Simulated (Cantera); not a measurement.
**Equilibrium for carbon deposition, reforming and gasification: C2H4 + O2 + N2**

Charge: 1 mol C2H4, 0.62 mol O2, 0.87 mol N2, at 2650 K and 0.300 bar.

These are equilibrium values from Cantera (NASA tables, ideal gas, pure condensed phases), not measurements of a reactor. Candidate condensed phases: C, C6H6, C7H8, C8H18, H2O; 136 gas species. The numbers say what is thermodynamically allowed, not how fast it happens.

```json
{
  "x(H2)": "0.421",
  "x(CO)": "0.293",
  "x(N2)": "0.189",
  "x(H)": "0.0555",
  "x(HCN)": "0.0285",
  "x(C2H2 (acetylene))": "0.00826",
  "x(HNC)": "0.00392",
  "x(CN)": "0.000265",
  "x(C2H)": "0.000105",
  "n(C(graphite))": "0.549 mol",
  "gas_amount": "4.228 mol"
}
```
